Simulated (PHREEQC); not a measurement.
Part of a PHREEQC output (ion-association model, phreeqc.dat) (species under 1e-09 mol/kgw left out):

```
Initial solution 1.

-----------------------------Solution composition------------------------------

	Elements           Molality       Moles

	Mn(2)             4.800e-02   4.800e-02
	Na                6.400e-03   6.400e-03
	S(6)              5.126e-02   5.126e-02

----------------------------Description of solution----------------------------

                                       pH  =   4.280      Charge balance
                                       pe  =   4.000
    Specific Conductance (µS/cm,  18°C)  = 4906
                        Density (g/cm³)  =   1.00587
                               Volume (L)  =   1.00183
                        Activity of water  =   0.999
                 Ionic strength (mol/kgw)  =   1.262e-01
                       Mass of water (kg)  =   1.000e+00
                 Total alkalinity (eq/kg)  =  -1.280e-04
                       Temperature (°C)  =  18.00
                  Electrical balance (eq)  =   3.053e-16
 Percent error, 100*(Cat-|An|)/(Cat+|An|)  =   0.00
                               Iterations  =   9
                                  Total H  = 1.110126e+02
                                  Total O  = 5.571127e+01

----------------------------Distribution of species----------------------------

                                               Log       Log       Log    mole V
   Species          Molality    Activity  Molality  Activity     Gamma  cm³/mol

   H+              6.412e-05   5.242e-05    -4.193    -4.280    -0.087      0.00
   H2O             5.551e+01   9.985e-01     1.744    -0.001     0.000     18.04
Mn(2)         4.800e-02
   Mn+2            2.929e-02   1.109e-02    -1.533    -1.955    -0.422    -18.12
   MnSO4           1.871e-02   1.927e-02    -1.728    -1.715     0.013     25.97
   MnOH+           3.927e-09   3.026e-09    -8.406    -8.519    -0.113     (0)
Na            6.400e-03
   Na+             6.075e-03   4.704e-03    -2.216    -2.328    -0.111     -1.44
   NaSO4-          3.251e-04   2.524e-04    -3.488    -3.598    -0.110     16.77
S(6)          5.126e-02
   SO4-2           3.216e-02   1.120e-02    -1.493    -1.951    -0.458     14.60
   MnSO4           1.871e-02   1.927e-02    -1.728    -1.715     0.013     25.97
   NaSO4-          3.251e-04   2.524e-04    -3.488    -3.598    -0.110     16.77
   HSO4-           6.388e-05   4.924e-05    -4.195    -4.308    -0.113     40.02

------------------------------Saturation indices-------------------------------

  Phase               SI** log IAP   log K(291 K,   1 atm)

  H2(g)           -16.60    -19.68   -3.08  H2
  H2O(g)           -1.69     -0.00    1.69  H2O
  Hausmannite     -26.43     36.38   62.80  Mn3O4
  Manganite       -10.46     14.88   25.34  MnOOH
  O2(g)           -52.50    -55.33   -2.84  O2
  Pyrochroite      -8.60      6.60   15.20  Mn(OH)2
  Pyrolusite      -19.36     23.16   42.53  MnO2:H2O

**For a gas, SI = log10(fugacity). Fugacity = pressure * phi / 1 atm.
  For ideal gases, phi = 1.
```

Question: What share of the Mn does its main species hold, and what mean charge does dissolved Mn carry?

Answer: Mn+2 holds 61 % of the Mn; over all its species the charge per Mn is 1.22.

This is a speciation only: nothing precipitates in the calculation. Complexes and solids missing from the database can't appear. Rows of some solids may be left out of the saturation table. The pe isn't typed and stays at its default of 4, so the indices of metals, sulfur and redox gases mean little. Solids whose constants lack an enthalpy keep their 25 °C log K in the table.
